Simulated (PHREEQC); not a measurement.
Part of a PHREEQC output (ion-association model, phreeqc.dat) (species under 1e-09 mol/kgw left out):

```
Initial solution 1.

-----------------------------Solution composition------------------------------

	Elements           Molality       Moles

	Cl                1.900e-02   1.900e-02
	Cu(2)             1.400e-02   1.400e-02
	N(5)              2.800e-02   2.800e-02
	Na                1.900e-02   1.900e-02
	S(6)              4.700e-05   4.700e-05

----------------------------Description of solution----------------------------

                                       pH  =   4.090      Charge balance
                                       pe  =   4.000
    Specific Conductance (µS/cm,  25°C)  = 4911
                        Density (g/cm³)  =   0.99998
                               Volume (L)  =   1.00376
                        Activity of water  =   0.999
                 Ionic strength (mol/kgw)  =   6.044e-02
                       Mass of water (kg)  =   1.000e+00
                 Total alkalinity (eq/kg)  =  -9.400e-05
                       Temperature (°C)  =  25.00
                  Electrical balance (eq)  =   6.078e-13
 Percent error, 100*(Cat-|An|)/(Cat+|An|)  =   0.00
                               Iterations  =   9
                                  Total H  = 1.110125e+02
                                  Total O  = 5.559041e+01

----------------------------Distribution of species----------------------------

                                               Log       Log       Log    mole V
   Species          Molality    Activity  Molality  Activity     Gamma  cm³/mol

   H+              9.608e-05   8.129e-05    -4.017    -4.090    -0.073      0.00
   H2O             5.551e+01   9.986e-01     1.744    -0.001     0.000     18.07
Cl            1.900e-02
   Cl-             1.868e-02   1.498e-02    -1.729    -1.825    -0.096     18.27
   CuCl+           3.148e-04   2.531e-04    -3.502    -3.597    -0.095      0.86
   CuCl2           2.008e-06   2.036e-06    -5.697    -5.691     0.006     31.02
Cu(2)         1.400e-02
   Cu+2            1.366e-02   6.277e-03    -1.864    -2.202    -0.338    -26.08
   CuCl+           3.148e-04   2.531e-04    -3.502    -3.597    -0.095      0.86
   CuSO4           1.624e-05   1.647e-05    -4.789    -4.783     0.006     13.09
   CuCl2           2.008e-06   2.036e-06    -5.697    -5.691     0.006     31.02
   CuOH+           9.592e-07   7.712e-07    -6.018    -6.113    -0.095     (0)
   Cu2(OH)2+2      6.038e-07   2.602e-07    -6.219    -6.585    -0.366     (0)
   Cu(OH)2         1.952e-08   1.979e-08    -7.710    -7.703     0.006     (0)
N(5)          2.800e-02
   NO3-            2.800e-02   2.219e-02    -1.553    -1.654    -0.101     29.70
Na            1.900e-02
   Na+             1.900e-02   1.547e-02    -1.721    -1.811    -0.089     -1.18
   NaSO4-          1.218e-06   9.960e-07    -5.914    -6.002    -0.087     15.65
S(6)          4.700e-05
   SO4-2           2.942e-05   1.285e-05    -4.531    -4.891    -0.360     15.32
   CuSO4           1.624e-05   1.647e-05    -4.789    -4.783     0.006     13.09
   NaSO4-          1.218e-06   9.960e-07    -5.914    -6.002    -0.087     15.65
   HSO4-           1.253e-07   1.016e-07    -6.902    -6.993    -0.091     40.47

------------------------------Saturation indices-------------------------------

  Phase               SI** log IAP   log K(298 K,   1 atm)

  H2(g)           -16.23    -19.33   -3.10  H2
  H2O(g)           -1.50     -0.00    1.50  H2O
  Halite           -5.21     -3.64    1.57  NaCl
  O2(g)           -50.83    -53.72   -2.89  O2

**For a gas, SI = log10(fugacity). Fugacity = pressure * phi / 1 atm.
  For ideal gases, phi = 1.
```

Question: What share of the Cl does its main species hold, and what mean charge does dissolved Cl carry?

Answer: Cl- holds 98 % of the Cl; over all its species the charge per Cl is -0.97.

No solid was allowed to form. Complexes and solids missing from the database can't appear. Rows of some solids may be left out of the saturation table. The pe isn't typed and stays at its default of 4, so the indices of metals, sulfur and redox gases mean little.
